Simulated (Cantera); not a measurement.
An adiabatic, constant-pressure homogeneous reactor starts with C2H4 : O2 : N2 = 1 : 2 : 7.52 (molar parts), at 1750 K and 10.0 bar. Integrator tolerance rtol = 1e-08.

Model: GRI-Mech 3.0 (53 species, 325 reactions), integrated in Cantera. GRI-Mech 3.0 was tuned for natural gas; its chemistry of ethylene as a main component is partial and can be far from experiment. Above 3000 K some thermodynamic fits are extrapolated.

**Question.** What does this change do: initial temperature 1750 to 1125 K?

**Answer.** 
| quantity | before | after |
|---|---|---|
| time of steepest temperature rise | 1.73 µs | 5.91 ms |
| temperature at 3.00 s | 3143 K | 2791 K |
| equilibrium temperature | 3143 K | 2791 K |
| x(C2H4) at 3.00 s | <1e-12 (gas-phase equilibrium <1e-12) | <1e-12 (gas-phase equilibrium <1e-12) |
| x(O2) at 3.00 s | 0.00240 (gas-phase equilibrium 0.00240) | 0.000289 (gas-phase equilibrium 0.000289) |
| x(NO) at 3.00 s | 0.00542 (gas-phase equilibrium 0.00542) | 0.00123 (gas-phase equilibrium 0.00123) |
| x(CO) at 3.00 s | 0.132 (gas-phase equilibrium 0.132) | 0.126 (gas-phase equilibrium 0.126) |
| x(CH3) at 3.00 s | 2.99e-11 (gas-phase equilibrium 3.55e-11) | 2.38e-11 (gas-phase equilibrium 2.71e-11) |
| x(CH2) at 3.00 s | 2.20e-11 (gas-phase equilibrium 2.30e-11) | 5.15e-12 (gas-phase equilibrium 5.50e-12) |

**Question.** What does this change do: C2H4 1 to 2.1 parts?

**Answer.** 
```
quantity                                                              before                                    after
---------------------------------  -----------------------------------------  ---------------------------------------
time of steepest temperature rise                                    1.73 µs                                  1.22 µs
temperature at 3.00 s                                                 3143 K                                   2616 K
equilibrium temperature                                               3143 K                                   2616 K
x(C2H4) at 3.00 s                      <1e-12 (gas-phase equilibrium <1e-12)  5.01e-7 (gas-phase equilibrium 5.02e-7)
x(O2) at 3.00 s                      0.00240 (gas-phase equilibrium 0.00240)    <1e-12 (gas-phase equilibrium <1e-12)
x(NO) at 3.00 s                      0.00542 (gas-phase equilibrium 0.00542)  2.31e-8 (gas-phase equilibrium 2.36e-8)
x(CO) at 3.00 s                          0.132 (gas-phase equilibrium 0.132)      0.254 (gas-phase equilibrium 0.254)
x(CH3) at 3.00 s                   2.99e-11 (gas-phase equilibrium 3.55e-11)  1.10e-5 (gas-phase equilibrium 1.11e-5)
x(CH2) at 3.00 s                   2.20e-11 (gas-phase equilibrium 2.30e-11)  4.74e-7 (gas-phase equilibrium 4.79e-7)
```
